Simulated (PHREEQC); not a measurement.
0.037 g of hydrous ferric oxide (600 m²/g; 0.2 weak and 0.005 strong sites per Fe, Dzombak-Morel constants, diffuse double layer) in 1 kg of water with 0.3 mol/kgw of an inert sodium salt and 9.4e-07 mol CdCl2 and 2.5e-05 mol PbCl2, at 25 °C; the pH is set by adding NaOH or the inert anion's acid. Oxygen is held at 0.21 atm. CO2 from the air is kept out. Precipitation was switched off in this run.

The numbers come from PHREEQC with the ion-association model, wateq4f.dat.

```
pH    Cd sorbed (%)  Pb sorbed (%)  surface charge σ (C/m²)  surface potential ψ (mV)
----  -------------  -------------  -----------------------  ------------------------
4               0.0            5.0                    0.349                       123
4.5             0.0            7.9                    0.319                       [?]
5               0.0            9.8                      [?]                       110
5.5             0.0            [?]                    0.215                        99
6               0.1           49.8                    0.170                        87
6.5             0.3           82.2                    0.137                        77
7               1.3           95.6                    0.105                        65
7.5             6.7           99.0                    0.074                        50
8              28.7            [?]                    0.044                        33
8.5            69.8           99.9                    0.018                        14
9              93.0          100.0                   -0.007                        -6
9.5            98.6          100.0                   -0.033                       -26
10             99.6          100.0                      [?]                       -44
10.5           99.8           99.9                   -0.091                       -59
11             99.6           98.9                   -0.117                       -70
11.5           98.8            [?]                      [?]                       -83
12             98.3           42.0                   -0.255                      -106
```

Question: Fill in the missing entries.

Answer: 
- 4.5, surface potential ψ (mV): 118
- 5, surface charge σ (C/m²): 0.271
- 5.5, Pb sorbed (%): 19.1
- 8, Pb sorbed (%): 99.7
- 10, surface charge σ (C/m²): -0.062
- 11.5, Pb sorbed (%): 86.6
- 11.5, surface charge σ (C/m²): -0.157

Complexes and solids missing from the database can't appear.
